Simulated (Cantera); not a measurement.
# Gas-phase reforming

An isothermal, constant-pressure homogeneous reactor starts with 25.1 % CH₄, 72.9 % H₂O, 2.01 % H₂, at 1550 K and 1050 Torr.

Computed with Cantera and GRI-Mech 3.0 (53 species, 325 reactions).

| t (s) | x CH₄ | x H₂O | x H₂ | x CH₂O | x H₂O₂ |
|---|---|---|---|---|---|
| 3.00e-5 | 0.251 | 0.729 | 0.0201 | 3.52e-9 | <1e-12 |
| 0.000120 | 0.251 | 0.729 | 0.0202 | 1.29e-7 | <1e-12 |
| 0.000482 | 0.250 | 0.729 | 0.0207 | 1.48e-6 | 1.13e-12 |
| 0.00193 | 0.247 | 0.728 | 0.0234 | 9.40e-6 | 2.33e-12 |
| 0.00775 | 0.231 | 0.720 | 0.0398 | 1.34e-5 | 2.48e-12 |
| 0.0311 | 0.187 | 0.692 | 0.0946 | 8.06e-6 | 1.86e-12 |
| 0.124 | 0.113 | 0.638 | 0.191 | 3.57e-6 | 1.36e-12 |
| 0.499 | 0.0553 | 0.557 | 0.297 | 1.31e-6 | <1e-12 |
| 2.00 | 0.0404 | 0.447 | 0.394 | 4.84e-7 | <1e-12 |
x: mole fraction; the columns are a selection and need not sum to one.

Equilibrium at this temperature and pressure: CH₄ 3.63e-7, H₂O 0.291, H₂ 0.542, CH₂O 4.62e-8, H₂O₂ <1e-12 (gas phase only).
